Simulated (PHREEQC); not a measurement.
Predominance of Pb at 25 °C: total Pb 0.002 mol/kgw, in an inert sodium salt; pH is set by adding NaOH or an inert acid, and the ionic strength runs from 0.11 to 0.54 mol/kgw over the map. No CO2 enters from the air. The second axis is log10 of total F in mol/kgw; Pb is present as Pb, under 0.21 atm of O2. Only these solids could form: PbF2, Litharge.  Each point names the form that holds most of the Pb.

Model: ion-association model, wateq4f.dat, run in PHREEQC.

```
log total F | pH from 1 to 9 in steps of 0.5
    -1 | AAACCCCCCCCCCCCCB
 -1.42 | AAAAACCCCCCCCCCBB
 -1.83 | AAAAAAAAAAAAAABBB
 -2.25 | AAAAAAAAAAAAAABBB
 -2.67 | AAAAAAAAAAAAAABBB
 -3.08 | AAAAAAAAAAAAAABBB
  -3.5 | AAAAAAAAAAAAAABBB
 -3.92 | AAAAAAAAAAAAAABBB
 -4.33 | AAAAAAAAAAAAAABBB
 -4.75 | AAAAAAAAAAAAAABBB
 -5.17 | AAAAAAAAAAAAAABBB
 -5.58 | AAAAAAAAAAAAAABBB
    -6 | AAAAAAAAAAAAAABBB
```

Key: A = Pb+2, B = Pb3(OH)4+2, C = PbF2 (solid).

Phases and species missing from the database can't appear, and slow reactions may keep a real system off this map.
